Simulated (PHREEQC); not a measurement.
Synthetic water in mg/L, 20 °C, pH 3.98, pe 10.1:

```tsv
constituent	mg/L
Na	324
K	87
Ca	181
Mg	401
Cl	501
S(6) as SO4	2240
Pb	7.3
```

Valence states are taken as typed.

Equilibrium calculation in PHREEQC: ion-association model, wateq4f.dat.

Problem. Give the saturation index SI = log(IAP/K) of Epsomite (MgSO4:7H2O), Halite (NaCl), Cotunnite (PbCl2), Larnakite (PbO:PbSO4), before anything precipitates. Which could form?

Solution. Epsomite -2.36; Halite -5.48; Cotunnite -4.34; Larnakite -4.60. All of them are undersaturated. (pH 3.98.)

A positive SI says that a solid can form, not how fast.
